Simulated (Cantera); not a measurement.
A closed system holds: 1 mol SiH4, a varied amount of CO2, 87 mol N2, at 0.100 bar.

Cantera equilibrium calculation (NASA polynomials, part measured and part estimated; ideal gas, pure solids and liquids). Candidate condensed phases: C, C6H6, C7H8, C8H18, H2O, Si, SiC, SiO2, Si2N2O, Si3N4; 151 gas species. N2 is the only nitrogen source here; it is nearly inert below about 1500 K, so the nitride shown seldom forms there in practice. Mutual solubility and eutectic melting of coexisting phases are not modelled. The tables hold silica as quartz up to 1696 K and as liquid above; real silica turns to tridymite and cristobalite and melts near 1996 K. Kinetics and transport are ignored.

Task: What condenses at these points (T in °C, n(CO2) in mol): (1450, 0.23); (1200, 2.6); (1000, 1.6); (1350, 2.6); (1250, 0.37); (1200, 0.23); (1450, 0.61)?

Result: 
| T (°C) | n(CO2) in mol | condensed phases | Si condensed (%) |
|---|---|---|---|
| 1450 | 0.23 | SiC + Si2N2O + Si3N4 | 97.6 |
| 1200 | 2.6 | SiO2 | 100.0 |
| 1000 | 1.6 | SiO2 + Si2N2O | 100.0 |
| 1350 | 2.6 | SiO2 | 100.0 |
| 1250 | 0.37 | C + Si2N2O | 100.0 |
| 1200 | 0.23 | C + Si2N2O + Si3N4 | 100.0 |
| 1450 | 0.61 | Si2N2O | 77.9 |
